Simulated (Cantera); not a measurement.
## Premixed flame

A freely propagating, adiabatic, planar premixed flame of 5.79 % C2H6, 16.3 % O2, 78.0 % N2, equivalence ratio 1.2, unburnt at 575 K and 0.980 bar; mixture-averaged transport, grid criteria slope 0.08 and curve 0.16, no radiation.

Detailed kinetics in Cantera: GRI-Mech 3.0 (53 species, 325 reactions). Burning velocities carry a grid error of a few per cent, more on coarse grids.

```tsv
z (mm)	T (K)	u (m/s)	x C2H6	x O2	x OH	x H2O	x HCO	x C2H4
-1.18	575	0.826	0.0578	0.162	<1e-8	0.000107	<1e-8	1.10e-6
-0.786	579	0.834	0.0575	0.161	<1e-8	0.000732	<1e-8	1.30e-5
-0.590	592	0.857	0.0571	0.160	<1e-8	0.00265	<1e-8	7.48e-5
-0.393	668	0.977	0.0548	0.152	4.01e-8	0.0118	<1e-8	0.000627
-0.197	1044	1.57	0.0373	0.117	1.68e-5	0.0483	7.40e-7	0.00455
-0.0983	1405	2.16	0.0156	0.0798	0.000145	0.0801	1.65e-5	0.00681
0	1740	2.72	0.00113	0.0399	0.00111	0.110	5.20e-5	0.00300
0.0983	1896	2.97	6.21e-6	0.0162	0.00301	0.126	2.03e-5	0.000207
0.197	1941	3.03	1.05e-8	0.00721	0.00411	0.130	2.65e-6	4.99e-6
0.393	1970	3.06	<1e-8	0.00307	0.00437	0.130	1.56e-7	<1e-8
0.786	1999	3.10	<1e-8	0.00196	0.00398	0.130	1.11e-7	<1e-8
1.57	2034	3.14	<1e-8	0.00126	0.00332	0.132	8.39e-8	<1e-8
3.15	2067	3.19	<1e-8	0.000665	0.00247	0.135	5.71e-8	<1e-8
```
x: mole fraction of selected species; z is measured from the peak of heat release.

```
Item                         Result
------------------------  ---------
laminar burning velocity  82.4 cm/s
thermal thickness          0.393 mm
peak x(OH)                  0.00440
peak x(HCO)                 5.20e-5
peak x(C2H4)                0.00681
grid points                     144
```
